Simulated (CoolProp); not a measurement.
CF3OCH3 (HFE-143m) at 293.15 K and 0.18 MPa is throttled through a valve to 0.0607 MPa with no heat exchange. Each further row changes one setting.

Values from CoolProp's reference Helmholtz-energy equation of state, Akasaka 2012.

| case | temperature change (K) | final density (kg/m³) |
|---|---|---|
| as stated | -3.1 | 2.56 |
| outlet pressure 0.0182 MPa | -4.3 | 0.762 |
| outlet pressure 0.0789 MPa | -2.7 | 3.34 |
